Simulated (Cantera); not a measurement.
Cantera run:

```python
import numpy as np
import cantera as ct

gas_names = """
    H2O2 Na H2O NaOH H2
""".split()
cond_names = """
    NaOH(a) NaOH(L) Na(cr) Na(L)
""".split()


# ... load() reads the species with a 1 bar reference pressure and builds the phases ...
species = {s.name: s for s in load("nasa_gas.yaml", gas_names) + load("nasa_condensed.yaml", cond_names)}
# Each term lists the table entries of one substance; the one whose range holds T is used.
reactions = {
    'H2O2(g) + 2 Na(g) = 2 NaOH':
        [(-1, ['H2O2']), (-2, ['Na']), (2, ['NaOH(a)', 'NaOH(L)'])],
    '2 H2O(g) + 2 Na = 2 NaOH(g) + H2(g)':
        [(-2, ['H2O']), (-2, ['Na(cr)', 'Na(L)']), (2, ['NaOH']), (1, ['H2'])],
}


def pick(names, T):
    return next(species[n] for n in names if species[n].thermo.min_temp <= T <= species[n].thermo.max_temp)


results = []
for label, terms in reactions.items():
    print(label)
    print("     T/K   dH/kJ  dS/(J/K)   dG/kJ   log10 K")
    for T in [300, 350, 550, 750, 950, 1150, 1350]:
        used = [(nu, pick(names, T)) for nu, names in terms]
        dH = sum(nu * s.thermo.h(T) for nu, s in used) / 1e6
        dS = sum(nu * s.thermo.s(T) for nu, s in used) / 1e3
        dG = dH - T * dS / 1e3
        logK = -dG * 1e6 / (ct.gas_constant * T * np.log(10))
        results.append((label, T, dH, dS, dG, logK, [s.name for _, s in used]))
        print(f"{T:8g} {dH:8.1f} {dS:8.1f} {dG:8.1f} {logK:8.2f}")
```

Output:

```
H2O2(g) + 2 Na(g) = 2 NaOH
     T/K   dH/kJ  dS/(J/K)   dG/kJ   log10 K
     300   -929.9   -412.5   -806.2   140.37
     350   -928.1   -406.9   -785.7   117.26
     550   -917.9   -384.4   -706.5    67.10
     750   -875.5   -315.1   -639.2    44.51
     950   -861.8   -298.9   -577.9    31.77
    1150   -849.4   -287.0   -519.3    23.59
    1350   -837.9   -277.8   -462.9    17.91
2 H2O(g) + 2 Na = 2 NaOH(g) + H2(g)
     T/K   dH/kJ  dS/(J/K)   dG/kJ   log10 K
     300     88.1    107.4     55.9    -9.74
     350     88.2    107.6     50.6    -7.55
     550     83.1     93.6     31.6    -3.00
     750     83.4     94.2     12.8    -0.89
     950     83.7     94.5     -6.1     0.33
    1150     83.4     94.2    -25.0     1.13
    1350     82.3     93.3    -43.7     1.69
```

Standard-state values (1 bar) from the NASA 1993 polynomials, evaluated with Cantera. Condensed species are held in their standard states even where they would react or evaporate.
